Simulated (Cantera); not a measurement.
Predominance diagram of Fe at 927 °C against the partial pressures of O2 and SO2 (log10, bar). Source: NASA polynomial tables (part measured, part estimated), evaluated in Cantera. Candidates: Fe(γ), FeO(s), FeS(s), Fe2O3(s), Fe3O4(s). Only these pure phases compete in this equilibrium. FeO, FeS: taken at fixed stoichiometry.

Which phase is stable at these pairs, and which metal-bearing vapour leads over it? (0, -11.3); (-16.9, -12.8); (-6.1, 0); (-4.6, -15.6); (-6.1, -4.2); (-23, -15.6); (-15.3, -14.2)


| log p(O2) | log p(SO2) | phase | chief vapour | log p (bar) |
|---|---|---|---|---|
| 0 | -11.3 | Fe2O3(s) | FeO | -16.7 |
| -16.9 | -12.8 | FeO(s) | Fe | -10.3 |
| -6.1 | 0 | Fe2O3(s) | FeO | -15.1 |
| -4.6 | -15.6 | Fe2O3(s) | FeO | -15.5 |
| -6.1 | -4.2 | Fe2O3(s) | FeO | -15.1 |
| -23 | -15.6 | Fe(γ) | Fe | -10.3 |
| -15.3 | -14.2 | FeO(s) | Fe | -11.1 |
